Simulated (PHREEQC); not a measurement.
Part of a PHREEQC output (ion-association model, phreeqc.dat) (species under 1e-09 mol/kgw left out):

```
Initial solution 1.

-----------------------------Solution composition------------------------------

	Elements           Molality       Moles

	F                 1.240e-02   1.240e-02
	N(-3)             1.100e-02   1.100e-02

----------------------------Description of solution----------------------------

                                       pH  =   4.072      Charge balance
                                       pe  =   4.000
    Specific Conductance (µS/cm,  25°C)  = 1351
                        Density (g/cm³)  =   0.99728
                               Volume (L)  =   1.00317
                        Activity of water  =   1.000
                 Ionic strength (mol/kgw)  =   1.109e-02
                       Mass of water (kg)  =   1.000e+00
                 Total alkalinity (eq/kg)  =  -1.400e-03
                       Temperature (°C)  =  25.00
                  Electrical balance (eq)  =  -5.676e-18
 Percent error, 100*(Cat-|An|)/(Cat+|An|)  =  -0.00
                               Iterations  =   9
                                  Total H  = 1.110578e+02
                                  Total O  = 5.550622e+01

----------------------------Distribution of species----------------------------

                                               Log       Log       Log    mole V
   Species          Molality    Activity  Molality  Activity     Gamma  cm³/mol

   H+              9.316e-05   8.477e-05    -4.031    -4.072    -0.041      0.00
   H2O             5.551e+01   9.996e-01     1.744    -0.000     0.000     18.07
F             1.240e-02
   F-              1.104e-02   9.887e-03    -1.957    -2.005    -0.048     -1.25
   HF              1.254e-03   1.257e-03    -2.902    -2.901     0.001     12.50
   HF2-            5.312e-05   4.768e-05    -4.275    -4.322    -0.047     22.13
N(-3)         1.100e-02
   NH4+            1.100e-02   9.816e-03    -1.959    -2.008    -0.049     18.03
   NH3             6.582e-08   6.599e-08    -7.182    -7.181     0.001     24.42

------------------------------Saturation indices-------------------------------

  Phase               SI** log IAP   log K(298 K,   1 atm)

  H2(g)           -16.19    -19.29   -3.10  H2
  H2O(g)           -1.50     -0.00    1.50  H2O
  NH3(g)           -8.98     -7.18    1.80  NH3
  O2(g)           -50.90    -53.79   -2.89  O2

**For a gas, SI = log10(fugacity). Fugacity = pressure * phi / 1 atm.
  For ideal gases, phi = 1.
```

Problem. What share of the F does its main species hold, and what mean charge does dissolved F carry?

Solution. F- holds 89 % of the F; over all its species the charge per F is -0.89.

Precipitation was switched off in this run. Rows of some solids may be left out of the saturation table. The pe isn't typed and stays at its default of 4, so the indices of metals, sulfur and redox gases mean little.
